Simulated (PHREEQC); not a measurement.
# Ultrapure water in contact with air or piping: speciation

Model water analysis in mg/L, 20 °C, pH 6.79, pe 9.2:

```csv
constituent,mg/L
Na,0.0152
K,0.00228
Ca,0.0198
Mg,0.00863
Cl,0.0557
S(6) as SO4,0.0265
Alkalinity as HCO3,0.0189
Cu(2),0.000398
Li,1.42e-05
Si as SiO2,0.000542
```

Na is adjusted to close the charge balance.
Valence states are taken as typed.

Computed with PHREEQC (ion-association model, phreeqc.dat).

### Question
Give the saturation index SI = log(IAP/K) of Chalcedony (SiO2), Quartz (SiO2), SiO2(a) (SiO2), before anything precipitates. Which could form?

### Answer
Chalcedony -4.43; Quartz -3.99; SiO2(a) -5.29. All of them are undersaturated.

The database's constant for dissolved Cu(OH)2 is higher than later reviews accept.
